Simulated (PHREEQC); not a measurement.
Part of a PHREEQC output (ion-association model, wateq4f.dat) (species under 1e-09 mol/kgw left out):

```
Initial solution 1.

-----------------------------Solution composition------------------------------

	Elements           Molality       Moles

	B                 1.300e-01   1.300e-01
	Cl                2.411e-01   2.411e-01
	Cu(2)             1.200e-01   1.200e-01
	F                 5.200e-01   5.200e-01
	Na                1.100e-03   1.100e-03

----------------------------Description of solution----------------------------

                                       pH  =   1.010      Charge balance
                                       pe  =   4.000
                        Activity of water  =   0.990
                 Ionic strength (mol/kgw)  =   4.544e-01
                       Mass of water (kg)  =   1.000e+00
                 Total alkalinity (eq/kg)  =  -5.200e-01
                       Temperature (°C)  =  25.00
                  Electrical balance (eq)  =  -1.650e-13
 Percent error, 100*(Cat-|An|)/(Cat+|An|)  =  -0.00
                               Iterations  =  12
                                  Total H  = 1.111671e+02
                                  Total O  = 5.551854e+01

----------------------------Distribution of species----------------------------

                                               Log       Log       Log    mole V
   Species          Molality    Activity  Molality  Activity     Gamma  cm³/mol

   H+              1.273e-01   9.770e-02    -0.895    -1.010    -0.115      0.00
   H2O             5.551e+01   9.895e-01     1.744    -0.005     0.000     18.07
B             1.300e-01
   BF4-            1.239e-01   7.441e-02    -0.907    -1.128    -0.221     (0)
   H3BO3           2.962e-03   3.288e-03    -2.528    -2.483     0.045     (0)
   BF3OH-          2.922e-03   1.755e-03    -2.534    -2.756    -0.221     (0)
   BF2(OH)2-       2.561e-04   1.538e-04    -3.592    -3.813    -0.221     (0)
   BF(OH)3-        2.297e-07   1.380e-07    -6.639    -6.860    -0.221     (0)
Cl            2.411e-01
   Cl-             2.238e-01   1.456e-01    -0.650    -0.837    -0.187     (0)
   CuCl+           1.582e-02   1.040e-02    -1.801    -1.983    -0.182     (0)
   CuCl2           7.319e-04   8.126e-04    -3.136    -3.090     0.045     (0)
   CuCl3-          6.386e-07   4.197e-07    -6.195    -6.377    -0.182     (0)
   CuCl4-2         1.376e-09   3.061e-10    -8.861    -9.514    -0.653     (0)
Cu(2)         1.200e-01
   Cu+2            1.034e-01   2.654e-02    -0.986    -1.576    -0.591     (0)
   CuCl+           1.582e-02   1.040e-02    -1.801    -1.983    -0.182     (0)
   CuCl2           7.319e-04   8.126e-04    -3.136    -3.090     0.045     (0)
   CuF+            6.958e-05   5.089e-05    -4.157    -4.293    -0.136     (0)
   CuCl3-          6.386e-07   4.197e-07    -6.195    -6.377    -0.182     (0)
   CuOH+           4.090e-09   2.688e-09    -8.388    -8.571    -0.182     (0)
   CuCl4-2         1.376e-09   3.061e-10    -8.861    -9.514    -0.653     (0)
F             5.200e-01
   BF4-            1.239e-01   7.441e-02    -0.907    -1.128    -0.221     (0)
   HF              1.391e-02   1.544e-02    -1.857    -1.811     0.045     (0)
   BF3OH-          2.922e-03   1.755e-03    -2.534    -2.756    -0.221     (0)
   H2F2            5.597e-04   6.214e-04    -3.252    -3.207     0.045     (0)
   BF2(OH)2-       2.561e-04   1.538e-04    -3.592    -3.813    -0.221     (0)
   F-              1.646e-04   1.054e-04    -3.784    -3.977    -0.194     (0)
   CuF+            6.958e-05   5.089e-05    -4.157    -4.293    -0.136     (0)
   HF2-            9.754e-06   6.245e-06    -5.011    -5.204    -0.194     (0)
   BF(OH)3-        2.297e-07   1.380e-07    -6.639    -6.860    -0.221     (0)
   NaF             4.271e-08   4.742e-08    -7.369    -7.324     0.045     (0)
Na            1.100e-03
   Na+             1.100e-03   7.819e-04    -2.959    -3.107    -0.148     (0)
   NaF             4.271e-08   4.742e-08    -7.369    -7.324     0.045     (0)

------------------------------Saturation indices-------------------------------

  Phase               SI** log IAP   log K(298 K,   1 atm)

  Atacamite        -8.31     -0.97    7.34  Cu2(OH)3Cl
  Cu(OH)2          -8.21      0.43    8.64  Cu(OH)2
  CuF2             -8.91     -9.53   -0.62  CuF2
  CuF2:2H2O        -4.99     -9.54   -4.55  CuF2:2H2O
  H2(g)           -10.02    -13.17   -3.15  H2
  H2O(g)           -1.51     -0.00    1.51  H2O
  Halite           -5.53     -3.94    1.58  NaCl
  Melanothallite   -6.98     -3.25    3.73  CuCl2
  O2(g)           -63.16    -66.05   -2.89  O2
  Tenorite         -7.18      0.44    7.62  CuO

**For a gas, SI = log10(fugacity). Fugacity = pressure * phi / 1 atm.
  For ideal gases, phi = 1.
```

**Question.** What share of the Cu does its main species hold, and what mean charge does dissolved Cu carry?

**Answer.** Cu+2 holds 86 % of the Cu; over all its species the charge per Cu is 1.86.

No solid was allowed to form. Real BF4- forms and hydrolyses slowly; the run takes it at equilibrium. Rows of some solids may be left out of the saturation table. The pe isn't typed and stays at its default of 4, so the indices of metals, sulfur and redox gases mean little.
